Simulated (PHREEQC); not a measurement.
PHREEQC input (ion-association model, phreeqc.dat):

```
SOLUTION 1
  temp 80
  units mmol/kgw
  pH 7 charge
  N(5) 7.4
  K 26.6
  P 23
END
```

Output:

```
Initial solution 1.

-----------------------------Solution composition------------------------------

	Elements           Molality       Moles

	K                 2.660e-02   2.660e-02
	N(5)              7.400e-03   7.400e-03
	P                 2.300e-02   2.300e-02

----------------------------Description of solution----------------------------

                                       pH  =   3.157      Charge balance
                                       pe  =   4.000
    Specific Conductance (µS/cm,  80°C)  = 7579
                        Density (g/cm³)  =   0.97420
                               Volume (L)  =   1.03032
                        Activity of water  =   0.999
                 Ionic strength (mol/kgw)  =   2.741e-02
                       Mass of water (kg)  =   1.000e+00
                 Total alkalinity (eq/kg)  =  -3.800e-03
                       Temperature (°C)  =  80.00
                  Electrical balance (eq)  =   1.050e-13
 Percent error, 100*(Cat-|An|)/(Cat+|An|)  =   0.00
                               Iterations  =   9
                                  Total H  = 1.110622e+02
                                  Total O  = 5.562042e+01

----------------------------Distribution of species----------------------------

                                               Log       Log       Log    mole V
   Species          Molality    Activity  Molality  Activity     Gamma  cm³/mol

   H+              8.050e-04   6.965e-04    -3.094    -3.157    -0.063      0.00
   OH-             4.436e-10   3.697e-10    -9.353    -9.432    -0.079     -4.42
   H2O             5.551e+01   9.990e-01     1.744    -0.000     0.000     18.54
H(0)          4.299e-18
   H2              2.149e-18   2.163e-18   -17.668   -17.665     0.003     28.57
K             2.660e-02
   K+              2.660e-02   2.219e-02    -1.575    -1.654    -0.079     10.10
   KHPO4-          1.001e-07   8.466e-08    -7.000    -7.072    -0.073     35.55
N(5)          7.400e-03
   NO3-            7.400e-03   6.141e-03    -2.131    -2.212    -0.081     32.30
O(0)          0.000e+00
   O2              0.000e+00   0.000e+00   -42.068   -42.066     0.003     33.17
P             2.300e-02
   H2PO4-          2.000e-02   1.692e-02    -1.699    -1.772    -0.073     31.59
   H3PO4           2.999e-03   3.018e-03    -2.523    -2.520     0.003     49.08
   HPO4-2          3.863e-06   1.956e-06    -5.413    -5.709    -0.296      3.56
   KHPO4-          1.001e-07   8.466e-08    -7.000    -7.072    -0.073     35.55
   PO4-3           1.588e-14   3.202e-15   -13.799   -14.495    -0.695    -29.13

------------------------------Saturation indices-------------------------------

  Phase               SI** log IAP   log K(353 K,   1 atm)

  H2(g)           -14.54    -17.66   -3.13  H2
  H2O(g)           -0.33     -0.00    0.33  H2O
  O2(g)           -38.96    -42.07   -3.11  O2

**For a gas, SI = log10(fugacity). Fugacity = pressure * phi / 1 atm.
  For ideal gases, phi = 1.
```

No solid was allowed to form. Away from 25 °C the constants follow the database's enthalpies or fits; those with neither stay at their 25 °C values. Rows of some solids may be left out of the saturation table. The pe isn't typed and stays at its default of 4, so the indices of metals, sulfur and redox gases mean little. Solids whose constants lack an enthalpy keep their 25 °C log K in the table.
